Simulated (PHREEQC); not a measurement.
PHREEQC input (ion-association model, wateq4f.dat):

```
SOLUTION_MASTER_SPECIES
  Tma  Tma+  0  Tma  74.145  # tetramethylammonium, taken as a free cation
SOLUTION_SPECIES
  Tma+ = Tma+
    -log_k 0
    -gamma 4.0 0
  PO4-3 + 3H+ = H3PO4  # constants of phreeqc.dat
    -log_k 21.721
    -delta_h -10.1 kJ
SOLUTION 1
  temp 25
  units mol/kgw
  pH 7 charge
  P 0.24
  C(4) 0.003
  Na 0.006
SOLUTION 2
  temp 25
  units mol/kgw
  pH 7 charge
  F 0.1686
  Tma 0.034
  Si 0.0041
END
SELECTED_OUTPUT 1
  -reset false
  -pH true
  -pe true
  -ionic_strength true
  -water true
  -totals C F Na P Si Tma C(-4) C(4)
  -molalities H+ CO3-2 F- Na+ PO4-3 H4SiO4 H3SiO4- H2SiO4-2 HPO4-2 H2PO4-
    NaHPO4- CO2 HCO3- NaCO3- NaHCO3 O2 OH- SiF6-2 HF HF2-
    H2F2 NaF Tma+ H3PO4
  -saturation_indices SiO2(a) Nahcolite Natron
PRINT
  -reset false
MIX 1
  1 1
  2 0
EQUILIBRIUM_PHASES 1
  O2(g) -0.68 10
END
# ... the last block is repeated for the other 20 points of share of solution B
```

Selected output (columns that matter, 9 of 21 rows; share of solution B added in front):

```
share of solution B	pH	mu	C	F	Na	P	Si	Tma	m_H+	m_F-	m_Na+	si_SiO2(a)	si_Nahcolite	si_Natron
0	1.4621	0.046271	0.003	0	0.006	0.24	0	0	0.040271	0	0.006	-1000	-9.1661	-19.595
0.1	1.4992	0.046176	0.0027	0.01686	0.0054	0.216	0.00041	0.0034	0.036967	0.00034163	0.0053993	-3.8611	-9.2204	-19.657
0.25	1.5642	0.045839	0.00225	0.04215	0.0045	0.18	0.001025	0.0085	0.031815	0.00090999	0.0044984	-5.7561	-9.3135	-19.763
0.4	1.6452	0.045224	0.0018	0.06744	0.0036	0.144	0.00164	0.0136	0.026386	0.0016307	0.0035977	-6.7489	-9.426	-19.89
0.5	1.7125	0.04463	0.0015	0.0843	0.003	0.12	0.00205	0.017	0.022583	0.0022756	0.0029974	-7.2521	-9.5167	-19.991
0.6	1.7961	0.043871	0.0012	0.10116	0.0024	0.096	0.00246	0.0204	0.018614	0.0031679	0.0023971	-7.7019	-9.6266	-20.113
0.75	1.9734	0.042428	0.00075	0.12645	0.0015	0.06	0.003075	0.0255	0.012356	0.0055482	0.0014968	-8.3589	-9.857	-20.368
0.9	2.2711	0.041104	0.0003	0.15174	0.0006	0.024	0.00369	0.0306	0.0062168	0.011925	0.00059721	-9.0853	-10.355	-20.965
1	2.5511	0.041364	0	0.1686	0	0	0.0041	0.034	0.0032637	0.022384	0	-9.5598	-1000	-1000
```

Complexes and solids missing from the database can't appear. (CH3)4N+ isn't in the database: it is added as a free cation with an ion size of 4 Å. wateq4f.dat counts part of the HF as a dimer, H2F2, which phreeqc.dat doesn't know; its constant is uncertain. H3PO4, which wateq4f.dat lacks, is added to it with the constant of phreeqc.dat. SiF6-2 is the database's only silicon fluoride.
